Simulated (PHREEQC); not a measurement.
A made-up water analysis in mmol/kgw, 25 °C, pH 6.7: Na 423; K 40; Ca 44.2; Mg 26.1; Cl 566; S(6) 12.5; Alkalinity (meq/kgw) 1.26; Si 0.0705.

Valence states are taken as typed.

Computed with PHREEQC (Pitzer model, pitzer.dat).

Task: Give the saturation index SI = log(IAP/K) of Arcanite (K2SO4), Kieserite (MgSO4:H2O), Gypsum (CaSO4:2H2O), SiO2(a) (SiO2), before anything precipitates. Which could form?

Result: Arcanite -4.27; Kieserite -4.90; Gypsum -0.38; SiO2(a) -1.44. All of them are undersaturated. (pH 6.70.)
